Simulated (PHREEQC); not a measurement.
PHREEQC input (ion-association model, wateq4f.dat):

```
SOLUTION_SPECIES
  PO4-3 + 3H+ = H3PO4  # constants of phreeqc.dat
    -log_k 21.721
    -delta_h -10.1 kJ
SOLUTION 1
  temp 89
  units mol/kgw
  pH 7 charge
  F 0.0434
  N(-3) 0.01
  Si 0.0039
  P 0.26
  Cl 0.0012
END
```

Output (species under 1e-08 mol/kgw left out):

```
Initial solution 1.

-----------------------------Solution composition------------------------------

	Elements           Molality       Moles

	Cl                1.200e-03   1.200e-03
	F                 4.340e-02   4.340e-02
	N(-3)             1.000e-02   1.000e-02
	P                 2.600e-01   2.600e-01
	Si                3.900e-03   3.900e-03

----------------------------Description of solution----------------------------

                                       pH  =   1.564      Charge balance
                                       pe  =   4.000
                        Activity of water  =   0.994
                 Ionic strength (mol/kgw)  =   4.458e-02
                       Mass of water (kg)  =   1.000e+00
                 Total alkalinity (eq/kg)  =  -2.946e-01
                       Temperature (°C)  =  89.00
                  Electrical balance (eq)  =   1.531e-14
 Percent error, 100*(Cat-|An|)/(Cat+|An|)  =   0.00
                               Iterations  =  11
                                  Total H  = 1.118656e+02
                                  Total O  = 5.655332e+01

----------------------------Distribution of species----------------------------

                                               Log       Log       Log    mole V
   Species          Molality    Activity  Molality  Activity     Gamma  cm³/mol

   H+              3.246e-02   2.732e-02    -1.489    -1.564    -0.075      0.00
   H2O             5.551e+01   9.943e-01     1.744    -0.003     0.000     18.65
Cl            1.200e-03
   Cl-             1.200e-03   9.580e-04    -2.921    -3.019    -0.098     (0)
F             4.340e-02
   HF              2.996e-02   3.027e-02    -1.523    -1.519     0.004     (0)
   SiF6-2          2.125e-03   9.216e-04    -2.673    -3.035    -0.363     (0)
   F-              2.583e-04   2.058e-04    -3.588    -3.686    -0.099     (0)
   H2F2            1.835e-04   1.854e-04    -3.736    -3.732     0.004     (0)
   HF2-            3.247e-05   2.588e-05    -4.489    -4.587    -0.099     (0)
N(-3)         1.000e-02
   NH4+            1.000e-02   8.055e-03    -2.000    -2.094    -0.094     (0)
P             2.600e-01
   H3PO4           2.233e-01   2.256e-01    -0.651    -0.647     0.004     (0)
   H2PO4-          3.672e-02   2.993e-02    -1.435    -1.524    -0.089     (0)
   HPO4-2          2.107e-07   9.138e-08    -6.676    -7.039    -0.363     (0)
Si            3.900e-03
   SiF6-2          2.125e-03   9.216e-04    -2.673    -3.035    -0.363     (0)
   H4SiO4          1.775e-03   1.793e-03    -2.751    -2.746     0.004     (0)

------------------------------Saturation indices-------------------------------

  Phase               SI** log IAP   log K(362 K,   1 atm)

  Chalcedony        0.20     -2.74   -2.94  SiO2
  Cristobalite      0.13     -2.74   -2.87  SiO2
  H2(g)           -11.13    -14.50   -3.38  H2
  H2O(g)           -0.15     -0.00    0.15  H2O
  NH3(g)           -8.88     -8.17    0.71  NH3
  O2(g)           -43.26    -46.37   -3.11  O2
  Quartz            0.46     -2.74   -3.20  SiO2
  Silicagel        -0.30     -2.74   -2.44  SiO2
  SiO2(a)          -0.46     -2.74   -2.28  SiO2

**For a gas, SI = log10(fugacity). Fugacity = pressure * phi / 1 atm.
  For ideal gases, phi = 1.
```

No solid was allowed to form. Saturation is exceeded, for instance for Quartz (slow to form), Chalcedony (slow to form); the values hold only as long as no solid forms. H3PO4, which wateq4f.dat lacks, is added to it with the constant of phreeqc.dat. Away from 25 °C the constants follow the database's enthalpies or fits; those with neither stay at their 25 °C values. SiF6-2 is the database's only silicon fluoride. Rows of some solids may be left out of the saturation table. The pe isn't typed and stays at its default of 4, so the indices of metals, sulfur and redox gases mean little. Solids whose constants lack an enthalpy keep their 25 °C log K in the table.
